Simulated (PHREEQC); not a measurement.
PHREEQC input (ion-association model, phreeqc.dat):

```
SOLUTION 1
  temp 42
  units mol/kgw
  pH 7 charge
  F 0.00788
  N(-3) 0.00056
  Si 0.00022
  S(6) 0.0039
END
```

Output (species under 1e-10 mol/kgw left out):

```
Initial solution 1.

-----------------------------Solution composition------------------------------

	Elements           Molality       Moles

	F                 7.880e-03   7.880e-03
	N(-3)             5.600e-04   5.600e-04
	S(6)              3.900e-03   3.900e-03
	Si                2.200e-04   2.200e-04

----------------------------Description of solution----------------------------

                                       pH  =   2.216      Charge balance
                                       pe  =   4.000
    Specific Conductance (µS/cm,  42°C)  = 3729
                        Density (g/cm³)  =   0.99179
                               Volume (L)  =   1.00884
                        Activity of water  =   1.000
                 Ionic strength (mol/kgw)  =   9.785e-03
                       Mass of water (kg)  =   1.000e+00
                 Total alkalinity (eq/kg)  =  -1.512e-02
                       Temperature (°C)  =  42.00
                  Electrical balance (eq)  =  -6.713e-15
 Percent error, 100*(Cat-|An|)/(Cat+|An|)  =  -0.00
                               Iterations  =  17
                                  Total H  = 1.110291e+02
                                  Total O  = 5.552190e+01

----------------------------Distribution of species----------------------------

                                               Log       Log       Log    mole V
   Species          Molality    Activity  Molality  Activity     Gamma  cm³/mol

   H+              6.673e-03   6.083e-03    -2.176    -2.216    -0.040      0.00
   H2O             5.551e+01   9.997e-01     1.744    -0.000     0.000     18.17
F             7.880e-03
   HF              6.109e-03   6.123e-03    -2.214    -2.213     0.001     13.12
   F-              5.447e-04   4.892e-04    -3.264    -3.310    -0.047     -1.29
   SiF6-2          1.996e-04   1.322e-04    -3.700    -3.879    -0.179     43.41
   HF2-            1.409e-05   1.268e-05    -4.851    -4.897    -0.046     22.62
N(-3)         5.600e-04
   NH4+            5.490e-04   4.914e-04    -3.260    -3.309    -0.048     18.33
   NH4SO4-         1.100e-05   9.903e-06    -4.958    -5.004    -0.046     41.79
   NH3             1.427e-10   1.430e-10    -9.846    -9.845     0.001     24.83
S(6)          3.900e-03
   SO4-2           2.364e-03   1.564e-03    -2.626    -2.806    -0.179     16.16
   HSO4-           1.525e-03   1.373e-03    -2.817    -2.862    -0.046     41.14
   NH4SO4-         1.100e-05   9.903e-06    -4.958    -5.004    -0.046     41.79
Si            2.200e-04
   SiF6-2          1.996e-04   1.322e-04    -3.700    -3.879    -0.179     43.41
   H4SiO4          2.038e-05   2.043e-05    -4.691    -4.690     0.001     50.92

------------------------------Saturation indices-------------------------------

  Phase               SI** log IAP   log K(315 K,   1 atm)

  Chalcedony       -1.32     -4.69   -3.36  SiO2
  H2(g)           -12.52    -15.65   -3.13  H2
  H2O(g)           -1.09     -0.00    1.09  H2O
  NH3(g)          -11.31     -9.84    1.46  NH3
  O2(g)           -52.89    -55.89   -2.99  O2
  Quartz           -0.95     -4.69   -3.74  SiO2
  SiO2(a)          -2.11     -4.69   -2.58  SiO2

**For a gas, SI = log10(fugacity). Fugacity = pressure * phi / 1 atm.
  For ideal gases, phi = 1.
```

Precipitation was switched off in this run. Complexes and solids missing from the database can't appear. Constants without temperature data keep their 25 °C values here. SiF6-2 is the database's only silicon fluoride. Rows of some solids may be left out of the saturation table. The pe isn't typed and stays at its default of 4, so the indices of metals, sulfur and redox gases mean little. The printed conductance leaves out ions that have no diffusion coefficient in the database. Solids whose constants lack an enthalpy keep their 25 °C log K in the table.
